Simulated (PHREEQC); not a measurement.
Part of a PHREEQC output (ion-association model, phreeqc.dat) (species under 1e-09 mol/kgw left out):

```
Initial solution 1.

-----------------------------Solution composition------------------------------

	Elements           Molality       Moles

	Mn(2)             9.300e-05   9.300e-05
	S(6)              2.061e-01   2.061e-01
	Zn                6.600e-02   6.600e-02

----------------------------Description of solution----------------------------

                                       pH  =   0.952      Charge balance
                                       pe  =   4.000
    Specific Conductance (µS/cm,  25°C)  = 48796
                        Density (g/cm³)  =   1.01568
                               Volume (L)  =   1.00859
                        Activity of water  =   0.993
                 Ionic strength (mol/kgw)  =   3.051e-01
                       Mass of water (kg)  =   1.000e+00
                 Total alkalinity (eq/kg)  =  -2.800e-01
                       Temperature (°C)  =  25.00
                  Electrical balance (eq)  =   9.892e-17
 Percent error, 100*(Cat-|An|)/(Cat+|An|)  =   0.00
                               Iterations  =  11
                                  Total H  = 1.112924e+02
                                  Total O  = 5.633059e+01

----------------------------Distribution of species----------------------------

                                               Log       Log       Log    mole V
   Species          Molality    Activity  Molality  Activity     Gamma  cm³/mol

   H+              1.430e-01   1.118e-01    -0.845    -0.952    -0.107      0.00
   H2O             5.551e+01   9.935e-01     1.744    -0.003     0.000     18.07
Mn(2)         9.300e-05
   Mn+2            6.448e-05   1.862e-05    -4.191    -4.730    -0.540    -17.14
   MnSO4           2.852e-05   3.059e-05    -4.545    -4.514     0.031     22.54
S(6)          2.061e-01
   HSO4-           1.370e-01   1.004e-01    -0.863    -0.998    -0.135     40.74
   SO4-2           3.705e-02   9.241e-03    -1.431    -2.034    -0.603     16.48
   ZnSO4           2.057e-02   2.206e-02    -1.687    -1.656     0.031     21.71
   Zn(SO4)2-2      5.735e-03   1.657e-03    -2.241    -2.781    -0.539     -8.90
   MnSO4           2.852e-05   3.059e-05    -4.545    -4.514     0.031     22.54
Zn            6.600e-02
   Zn+2            3.970e-02   1.018e-02    -1.401    -1.992    -0.591    -24.36
   ZnSO4           2.057e-02   2.206e-02    -1.687    -1.656     0.031     21.71
   Zn(SO4)2-2      5.735e-03   1.657e-03    -2.241    -2.781    -0.539     -8.90

------------------------------Saturation indices-------------------------------

  Phase               SI** log IAP   log K(298 K,   1 atm)

  H2(g)            -9.95    -13.05   -3.10  H2
  H2O(g)           -1.51     -0.00    1.50  H2O
  Hausmannite     -59.62      1.41   61.03  Mn3O4
  Manganite       -23.22      2.12   25.34  MnOOH
  O2(g)           -63.39    -66.28   -2.89  O2
  Pyrochroite     -18.03     -2.83   15.20  Mn(OH)2
  Pyrolusite      -34.31      7.07   41.38  MnO2:H2O
  Zn(OH)2(e)      -11.59     -0.09   11.50  Zn(OH)2

**For a gas, SI = log10(fugacity). Fugacity = pressure * phi / 1 atm.
  For ideal gases, phi = 1.
```

Task: What share of the Mn does its main species hold, and what mean charge does dissolved Mn carry?

Result: Mn+2 holds 69 % of the Mn; over all its species the charge per Mn is 1.39.

No solid was allowed to form. Rows of some solids may be left out of the saturation table. The pe isn't typed and stays at its default of 4, so the indices of metals, sulfur and redox gases mean little. The printed conductance leaves out ions that have no diffusion coefficient in the database.
